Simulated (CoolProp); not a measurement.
A single-stage vapour-compression cycle with the fluid: evaporating at 276.15 K (dew point), condensing at 334.15 K (bubble point), superheat 5 K, subcooling 8 K, compressor efficiency 0.75, no pressure losses. The same conditions are run with several fluids, on thermodynamics alone (safety and materials aside).

Values from CoolProp's reference Helmholtz-energy equation of state of each fluid (R1233zd(E): Akasaka 2022; R1234ze(E): Thol 2016; R113: Marx 1992; ammonia: Gao 2020; sulfur dioxide: Gao 2016; trans-2-butene: Lemmon 2005).

```json
[
 {"fluid": "R1233zd(E)", "cooling COP": "2.98", "pressure ratio": "?", "discharge temperature (K)": "348.6", "refrigerating effect (kJ/kg)": "145", "volumetric capacity (kJ/m³)": "?"},
 {"fluid": "R1234ze(E)", "cooling COP": "2.71", "pressure ratio": "?", "discharge temperature (K)": "345.2", "refrigerating effect (kJ/kg)": "?", "volumetric capacity (kJ/m³)": "1480"},
 {"fluid": "R113", "cooling COP": "3.01", "pressure ratio": "8.91", "discharge temperature (K)": "?", "refrigerating effect (kJ/kg)": "115", "volumetric capacity (kJ/m³)": "162"},
 {"fluid": "ammonia", "cooling COP": "?", "pressure ratio": "5.59", "discharge temperature (K)": "448.0", "refrigerating effect (kJ/kg)": "?", "volumetric capacity (kJ/m³)": "3830"},
 {"fluid": "sulfur dioxide", "cooling COP": "2.95", "pressure ratio": "6.44", "discharge temperature (K)": "447.1", "refrigerating effect (kJ/kg)": "311", "volumetric capacity (kJ/m³)": "1550"},
 {"fluid": "trans-2-butene", "cooling COP": "2.97", "pressure ratio": "5.82", "discharge temperature (K)": "350.9", "refrigerating effect (kJ/kg)": "293", "volumetric capacity (kJ/m³)": "807"}
]
```

**Question.** Fill in the missing entries.

**Answer.** 
- R1233zd(E), pressure ratio: 7.29
- R1233zd(E), volumetric capacity (kJ/m³): 460
- R1234ze(E), pressure ratio: 5.41
- R1234ze(E), refrigerating effect (kJ/kg): 117
- R113, discharge temperature (K): 342.1
- ammonia, cooling COP: 2.87
- ammonia, refrigerating effect (kJ/kg): 1020
